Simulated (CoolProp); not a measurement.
A single-stage vapour-compression cycle with the fluid: evaporating at 251.15 K (dew point), condensing at 274.15 K (bubble point), superheat 8 K, subcooling 5 K, compressor efficiency 0.85, no pressure losses. The same conditions are run with several fluids, on thermodynamics alone (safety and materials aside).

Computed with CoolProp (reference Helmholtz-energy equation of state of each fluid (isopentane: Lemmon 2006; isobutene: Lemmon 2005; R125: Lemmon 2005; R404A: Lemmon 2003; R1234yf: Lemmon 2022; CH2F2 (R32): Tillner-Roth 1997)). Blends and air are pseudo-pure fits.

Question: Rank isopentane, isobutene, R125, R404A, R1234yf, CH2F2 (R32) by cooling COP, highest first.

Answer: isopentane (8.91), isobutene (8.84), R1234yf (8.72), R125 (8.53), CH2F2 (R32) (8.39), R404A (8.34)

```csv
fluid,pressure ratio,discharge temperature (K),refrigerating effect (kJ/kg),volumetric capacity (kJ/m³)
isopentane,2.98,285.9,353,144
isobutene,2.54,289.8,378,545
R125,2.21,285.8,133,2530
R404A,2.26,289.2,167,2280
R1234yf,2.35,284.7,161,1250
CH2F2 (R32),2.23,311.1,324,3210
```
